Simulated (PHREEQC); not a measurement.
PHREEQC input (ion-association model, wateq4f.dat):

```
SOLUTION 1
  temp 20
  units mol/kgw
  pH 7 charge
  F 0.1085
  B 0.026
  Na 0.026
  Si 2.8e-05
  C(4) 1 CO2(g) 0
END
```

Output (species under 1e-12 mol/kgw left out):

```
Initial solution 1.

-----------------------------Solution composition------------------------------

	Elements           Molality       Moles

	B                 2.600e-02   2.600e-02
	C(4)              3.894e-02   3.894e-02  Equilibrium with CO2(g)
	F                 1.085e-01   1.085e-01
	Na                2.600e-02   2.600e-02
	Si                2.800e-05   2.800e-05

----------------------------Description of solution----------------------------

                                       pH  =   2.723      Charge balance
                                       pe  =   4.000
                        Activity of water  =   0.998
                 Ionic strength (mol/kgw)  =   2.816e-02
                       Mass of water (kg)  =   1.000e+00
                 Total alkalinity (eq/kg)  =  -8.250e-02
                       Total CO2 (mol/kg)  =   3.894e-02
                       Temperature (°C)  =  20.00
                  Electrical balance (eq)  =  -1.583e-10
 Percent error, 100*(Cat-|An|)/(Cat+|An|)  =  -0.00
                               Iterations  =  10
                                  Total H  = 1.110243e+02
                                  Total O  = 5.558785e+01

----------------------------Distribution of species----------------------------

                                               Log       Log       Log    mole V
   Species          Molality    Activity  Molality  Activity     Gamma  cm³/mol

   H+              2.157e-03   1.893e-03    -2.666    -2.723    -0.057      0.00
   OH-             4.219e-12   3.581e-12   -11.375   -11.446    -0.071     (0)
   H2O             5.551e+01   9.983e-01     1.744    -0.001     0.000     18.05
B             2.600e-02
   BF4-            2.375e-02   2.000e-02    -1.624    -1.699    -0.075     (0)
   BF3OH-          1.379e-03   1.161e-03    -2.861    -2.935    -0.075     (0)
   H3BO3           6.025e-04   6.064e-04    -3.220    -3.217     0.003     (0)
   BF2(OH)2-       2.728e-04   2.297e-04    -3.564    -3.639    -0.075     (0)
   BF(OH)3-        6.021e-07   5.071e-07    -6.220    -6.295    -0.075     (0)
   H2BO3-          1.995e-10   1.680e-10    -9.700    -9.775    -0.075     (0)
C(4)          3.894e-02
   CO2             3.893e-02   3.919e-02    -1.410    -1.407     0.003     (0)
   HCO3-           9.975e-06   8.580e-06    -5.001    -5.067    -0.065     (0)
   NaHCO3          1.066e-07   1.073e-07    -6.972    -6.969     0.003     (0)
F             1.085e-01
   BF4-            2.375e-02   2.000e-02    -1.624    -1.699    -0.075     (0)
   HF              5.715e-03   5.752e-03    -2.243    -2.240     0.003     (0)
   F-              2.610e-03   2.215e-03    -2.583    -2.655    -0.071     (0)
   BF3OH-          1.379e-03   1.161e-03    -2.861    -2.935    -0.075     (0)
   BF2(OH)2-       2.728e-04   2.297e-04    -3.564    -3.639    -0.075     (0)
   H2F2            1.024e-04   1.030e-04    -3.990    -3.987     0.003     (0)
   HF2-            5.523e-05   4.689e-05    -4.258    -4.329    -0.071     (0)
   NaF             2.816e-05   2.835e-05    -4.550    -4.548     0.003     (0)
   SiF6-2          2.800e-05   1.516e-05    -4.553    -4.819    -0.266     (0)
   BF(OH)3-        6.021e-07   5.071e-07    -6.220    -6.295    -0.075     (0)
Na            2.600e-02
   Na+             2.597e-02   2.224e-02    -1.585    -1.653    -0.067     (0)
   NaF             2.816e-05   2.835e-05    -4.550    -4.548     0.003     (0)
   NaHCO3          1.066e-07   1.073e-07    -6.972    -6.969     0.003     (0)
Si            2.800e-05
   SiF6-2          2.800e-05   1.516e-05    -4.553    -4.819    -0.266     (0)
   H4SiO4          4.083e-09   4.109e-09    -8.389    -8.386     0.003     (0)

------------------------------Saturation indices-------------------------------

  Phase               SI** log IAP   log K(293 K,   1 atm)

  Chalcedony       -4.77     -8.38   -3.61  SiO2
  CO2(g)            0.00     -1.41   -1.41  CO2
  Cristobalite     -4.73     -8.38   -3.66  SiO2
  H2(g)           -13.45    -16.57   -3.13  H2
  H2O(g)           -1.64     -0.00    1.64  H2O
  Nahcolite        -6.12     -6.72   -0.59  NaHCO3
  Natron          -14.52    -16.03   -1.51  Na2CO3:10H2O
  O2(g)           -58.02    -60.87   -2.85  O2
  Quartz           -4.33     -8.38   -4.06  SiO2
  Silicagel        -5.31     -8.38   -3.07  SiO2
  SiO2(a)          -5.63     -8.38   -2.75  SiO2
  Thermonatrite   -16.19    -16.03    0.16  Na2CO3:H2O
  Trona           -22.18    -22.75   -0.57  NaHCO3:Na2CO3:2H2O

**For a gas, SI = log10(fugacity). Fugacity = pressure * phi / 1 atm.
  For ideal gases, phi = 1.
```

Precipitation was switched off in this run. SiF6-2 is the database's only silicon fluoride. Real BF4- forms and hydrolyses slowly; the run takes it at equilibrium. Rows of some solids may be left out of the saturation table. The pe isn't typed and stays at its default of 4, so the indices of metals, sulfur and redox gases mean little.
